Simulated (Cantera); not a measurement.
# Reactions in the system Cr-N-O

Standard-state values (1 bar) from the NASA 1993 polynomials, evaluated with Cantera. Values are per mole of reaction as written; species without (g) are pure solids or liquids, kept so even where they would boil at 1 bar.

2 CrN + 2 O2(g) → Cr2O3 + N2O(g)

```tsv
T (K)	ΔH° (kJ)	ΔS° (J/K)	ΔG° (kJ)	log10 K
1398	-814.1	-180.2	-562.2	21.01
1448	-813.8	-180.0	-553.2	19.96
1498	-813.5	-179.8	-544.2	18.98
1548	-813.3	-179.6	-535.3	18.06
1598	-813.0	-179.4	-526.3	17.20
1648	-812.7	-179.2	-517.3	16.40
1698	-812.5	-179.1	-508.4	15.64
1748	-812.2	-178.9	-499.4	14.92
1798	-812.0	-178.8	-490.5	14.25
```

2 N2O(g) + 3 Cr2N → 6 CrN + NO2(g)

```
T (K)  ΔH° (kJ)  ΔS° (J/K)  ΔG° (kJ)  log10 K
-----  --------  ---------  --------  -------
1398     -455.7     -155.1    -238.8     8.92
1448     -457.3     -156.3    -231.0     8.33
1498     -459.1     -157.4    -223.2     7.78
1548     -460.9     -158.7    -215.3     7.26
1598     -462.9     -159.9    -207.3     6.78
1648     -465.0     -161.3    -199.3     6.32
1698     -467.3     -162.6    -191.2     5.88
1748     -469.6     -163.9    -183.0     5.47
1798     -472.1     -165.3    -174.8     5.08
```

CrO3(g) + 4 N(g) → 3 NO(g) + CrN

```
T (K)  ΔH° (kJ)  ΔS° (J/K)  ΔG° (kJ)  log10 K
-----  --------  ---------  --------  -------
1398    -1449.5     -221.9   -1139.3    42.57
1448    -1449.6     -221.9   -1128.2    40.70
1498    -1449.6     -222.0   -1117.1    38.95
1548    -1449.7     -222.0   -1106.0    37.32
1598    -1449.7     -222.0   -1094.9    35.79
1648    -1449.6     -222.0   -1083.8    34.35
1698    -1449.5     -221.9   -1072.7    33.00
1748    -1449.5     -221.9   -1061.6    31.72
1798    -1449.3     -221.8   -1050.5    30.52
```

2 O3(g) + 3 CrN → 3 Cr + 3 NO2(g)

| T (K) | ΔH° (kJ) | ΔS° (J/K) | ΔG° (kJ) | log10 K |
|---|---|---|---|---|
| 1398 | 148.1 | 161.0 | -77.0 | 2.88 |
| 1448 | 148.3 | 161.1 | -85.0 | 3.07 |
| 1498 | 148.5 | 161.3 | -93.1 | 3.25 |
| 1548 | 148.8 | 161.5 | -101.1 | 3.41 |
| 1598 | 149.2 | 161.7 | -109.2 | 3.57 |
| 1648 | 149.7 | 162.0 | -117.3 | 3.72 |
| 1698 | 150.2 | 162.3 | -125.4 | 3.86 |
| 1748 | 150.7 | 162.6 | -133.5 | 3.99 |
| 1798 | 151.3 | 162.9 | -141.7 | 4.12 |
